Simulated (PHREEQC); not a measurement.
Part of a PHREEQC output (ion-association model, phreeqc.dat) (species under 1e-09 mol/kgw left out):

```
Initial solution 1.

-----------------------------Solution composition------------------------------

	Elements           Molality       Moles

	F                 9.796e-02   9.796e-02
	K                 9.600e-04   9.600e-04
	P                 2.300e-02   2.300e-02

----------------------------Description of solution----------------------------

                                       pH  =   1.870      Charge balance
                                       pe  =   4.000
    Specific Conductance (µS/cm,  20°C)  = 4804
                        Density (g/cm³)  =   1.00035
                               Volume (L)  =   1.00390
                        Activity of water  =   0.998
                 Ionic strength (mol/kgw)  =   1.596e-02
                       Mass of water (kg)  =   1.000e+00
                 Total alkalinity (eq/kg)  =  -1.200e-01
                       Temperature (°C)  =  20.00
                  Electrical balance (eq)  =  -8.500e-17
 Percent error, 100*(Cat-|An|)/(Cat+|An|)  =  -0.00
                               Iterations  =  11
                                  Total H  = 1.111784e+02
                                  Total O  = 5.559822e+01

----------------------------Distribution of species----------------------------

                                               Log       Log       Log    mole V
   Species          Molality    Activity  Molality  Activity     Gamma  cm³/mol

   H+              1.500e-02   1.348e-02    -1.824    -1.870    -0.047      0.00
   H2O             5.551e+01   9.977e-01     1.744    -0.001     0.000     18.05
F             9.796e-02
   HF              8.888e-02   8.921e-02    -1.051    -1.050     0.002     12.26
   F-              5.487e-03   4.825e-03    -2.261    -2.316    -0.056     -1.30
   HF2-            1.795e-03   1.584e-03    -2.746    -2.800    -0.054     21.89
K             9.600e-04
   K+              9.600e-04   8.447e-04    -3.018    -3.073    -0.056      8.92
P             2.300e-02
   H3PO4           1.432e-02   1.437e-02    -1.844    -1.842     0.002     47.12
   H2PO4-          8.680e-03   7.696e-03    -2.061    -2.114    -0.052     33.42
   HPO4-2          5.612e-08   3.446e-08    -7.251    -7.463    -0.212      7.20

------------------------------Saturation indices-------------------------------

  Phase               SI** log IAP   log K(293 K,   1 atm)

  H2(g)           -11.78    -14.87   -3.09  H2
  H2O(g)           -1.63     -0.00    1.63  H2O
  O2(g)           -61.43    -64.29   -2.85  O2

**For a gas, SI = log10(fugacity). Fugacity = pressure * phi / 1 atm.
  For ideal gases, phi = 1.
```

Question: What share of the F does its main species hold, and what mean charge does dissolved F carry?

Answer: HF holds 91 % of the F; over all its species the charge per F is -0.07.

No solid was allowed to form. Species that the database lacks are ignored. Rows of some solids may be left out of the saturation table. The pe isn't typed and stays at its default of 4, so the indices of metals, sulfur and redox gases mean little. The printed conductance leaves out ions that have no diffusion coefficient in the database.
